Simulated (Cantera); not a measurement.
## Silicon carbide growth: SiHCl3 + C2H4 + H2

Input: 1 mol SiHCl3, 0.025 mol C2H4, a varied amount of H2, held at 53000 Pa.

Method: chemical equilibrium by Gibbs-energy minimisation in Cantera with the NASA 1993 tables (ideal gas, pure condensed phases). Candidate condensed phases: C, C6H6, C7H8, C8H18, Si, SiC; 109 gas species. Mutual solubility and eutectic melting of coexisting phases are not modelled. The tables' values for SiCl3 are old estimates. Rates play no part.

Stable condensed phases:

```
T in °C \ n(H2) in mol
          150  170  200  240  280  330  390  460  540  630  740  870 1000
   2200     A    A    A    A    A    A    A    A    A    A    A    A    A
   2150     A    A    A    A    A    A    A    A    A    A    A    A    A
   2100     B    A    A    A    A    A    A    A    A    A    A    A    A
   2050     B    B    B    B    A    A    A    A    A    A    A    A    A
   2000     C    C    B    B    B    B    B    A    A    A    A    A    A
   1950     C    C    C    C    C    B    B    B    B    A    A    A    A
   1900     C    C    C    C    C    C    C    C    C    B    B    B    A
   1850     C    C    C    C    C    C    C    C    C    C    C    C    B
   1800     C    C    C    C    C    C    C    C    C    C    C    C    C
   1750     C    C    C    C    C    C    C    C    C    C    C    C    C
   1700     C    C    C    C    C    C    C    C    C    C    C    C    C
   1650     C    C    C    C    C    C    C    C    C    C    C    C    C
   1600     C    C    C    C    C    C    C    C    C    C    C    C    C
```

A: gas only; B: Si; C: Si + SiC.
